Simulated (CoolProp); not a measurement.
A single-stage vapour-compression cycle with the fluid: evaporating at 204.15 K (dew point), condensing at 271.15 K (bubble point), superheat 10 K, subcooling 0 K, compressor efficiency 0.85, no pressure losses. The same conditions are run with several fluids, on thermodynamics alone (safety and materials aside).

Computed with CoolProp (reference Helmholtz-energy equation of state of each fluid (R115: Lemmon 2016; ammonia: Gao 2020; R143a: Lemmon and Jacobsen 2000; hydrogen chloride: Thol 2018; R1123: Akasaka 2020; propane: Lemmon 2009)).

```json
[
 {"fluid": "R115", "cooling COP": "1.77", "pressure ratio": "19.5", "discharge temperature (K)": "288.9", "refrigerating effect (kJ/kg)": "78.4", "volumetric capacity (kJ/m³)": "146"},
 {"fluid": "ammonia", "cooling COP": "1.78", "pressure ratio": "34.0", "discharge temperature (K)": "517.3", "refrigerating effect (kJ/kg)": "1190", "volumetric capacity (kJ/m³)": "134"},
 {"fluid": "R143a", "cooling COP": "1.88", "pressure ratio": "18.3", "discharge temperature (K)": "319.4", "refrigerating effect (kJ/kg)": "157", "volumetric capacity (kJ/m³)": "240"},
 {"fluid": "hydrogen chloride", "cooling COP": "1.71", "pressure ratio": "10.6", "discharge temperature (K)": "451.8", "refrigerating effect (kJ/kg)": "315", "volumetric capacity (kJ/m³)": "1560"},
 {"fluid": "R1123", "cooling COP": "1.83", "pressure ratio": "15.3", "discharge temperature (K)": "327.0", "refrigerating effect (kJ/kg)": "148", "volumetric capacity (kJ/m³)": "464"},
 {"fluid": "propane", "cooling COP": "1.95", "pressure ratio": "17.2", "discharge temperature (K)": "323.8", "refrigerating effect (kJ/kg)": "312", "volumetric capacity (kJ/m³)": "202"}
]
```
